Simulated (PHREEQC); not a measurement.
Part of a PHREEQC output (ion-association model, phreeqc.dat) (species under 1e-09 mol/kgw left out):

```
Initial solution 1.

-----------------------------Solution composition------------------------------

	Elements           Molality       Moles

	Br                2.100e-01   2.100e-01
	Cl                3.600e-03   3.600e-03
	K                 3.600e-03   3.600e-03
	S(6)              2.200e-04   2.200e-04
	Zn                2.200e-04   2.200e-04

----------------------------Description of solution----------------------------

                                       pH  =   0.778      Charge balance
                                       pe  =   4.000
    Specific Conductance (µS/cm,  25°C)  = 70342
                        Density (g/cm³)  =   1.00891
                               Volume (L)  =   1.00831
                        Activity of water  =   0.993
                 Ionic strength (mol/kgw)  =   2.141e-01
                       Mass of water (kg)  =   1.000e+00
                 Total alkalinity (eq/kg)  =  -2.100e-01
                       Temperature (°C)  =  25.00
                  Electrical balance (eq)  =  -2.201e-17
 Percent error, 100*(Cat-|An|)/(Cat+|An|)  =  -0.00
                               Iterations  =   9
                                  Total H  = 1.112224e+02
                                  Total O  = 5.550710e+01

----------------------------Distribution of species----------------------------

                                               Log       Log       Log    mole V
   Species          Molality    Activity  Molality  Activity     Gamma  cm³/mol

   H+              2.098e-01   1.668e-01    -0.678    -0.778    -0.100      0.00
   H2O             5.551e+01   9.927e-01     1.744    -0.003     0.000     18.07
Br            2.100e-01
   Br-             2.100e-01   1.446e-01    -0.678    -0.840    -0.162     24.94
   ZnBr+           3.211e-06   2.388e-06    -5.493    -5.622    -0.129     (0)
   ZnBr2           1.309e-07   1.375e-07    -6.883    -6.862     0.021     (0)
Cl            3.600e-03
   Cl-             3.599e-03   2.557e-03    -2.444    -2.592    -0.148     18.47
   ZnCl+           6.061e-07   4.323e-07    -6.217    -6.364    -0.147    -14.42
   ZnCl2           1.102e-09   1.158e-09    -8.958    -8.936     0.021    102.03
K             3.600e-03
   K+              3.600e-03   2.544e-03    -2.444    -2.595    -0.151      9.35
   KSO4-           2.091e-07   1.551e-07    -6.680    -6.809    -0.130     34.51
S(6)          2.200e-04
   HSO4-           1.892e-04   1.407e-04    -3.723    -3.852    -0.129     40.67
   SO4-2           3.044e-05   8.679e-06    -4.517    -5.062    -0.545     16.14
   KSO4-           2.091e-07   1.551e-07    -6.680    -6.809    -0.130     34.51
   ZnSO4           1.216e-07   1.278e-07    -6.915    -6.894     0.021     21.71
Zn            2.200e-04
   Zn+2            2.159e-04   6.280e-05    -3.666    -4.202    -0.536    -24.47
   ZnBr+           3.211e-06   2.388e-06    -5.493    -5.622    -0.129     (0)
   ZnCl+           6.061e-07   4.323e-07    -6.217    -6.364    -0.147    -14.42
   ZnBr2           1.309e-07   1.375e-07    -6.883    -6.862     0.021     (0)
   ZnSO4           1.216e-07   1.278e-07    -6.915    -6.894     0.021     21.71
   ZnCl2           1.102e-09   1.158e-09    -8.958    -8.936     0.021    102.03

------------------------------Saturation indices-------------------------------

  Phase               SI** log IAP   log K(298 K,   1 atm)

  H2(g)            -9.60    -12.71   -3.10  H2
  H2O(g)           -1.51     -0.00    1.50  H2O
  O2(g)           -64.08    -66.98   -2.89  O2
  Sylvite          -6.09     -5.19    0.90  KCl
  Zn(OH)2(e)      -14.15     -2.65   11.50  Zn(OH)2

**For a gas, SI = log10(fugacity). Fugacity = pressure * phi / 1 atm.
  For ideal gases, phi = 1.
```

### Question
What share of the S does its main species hold, and what mean charge does dissolved S carry?

### Answer
HSO4- holds 86 % of the S; over all its species the charge per S is -1.14.

No solid was allowed to form. Rows of some solids may be left out of the saturation table. The pe isn't typed and stays at its default of 4, so the indices of metals, sulfur and redox gases mean little.
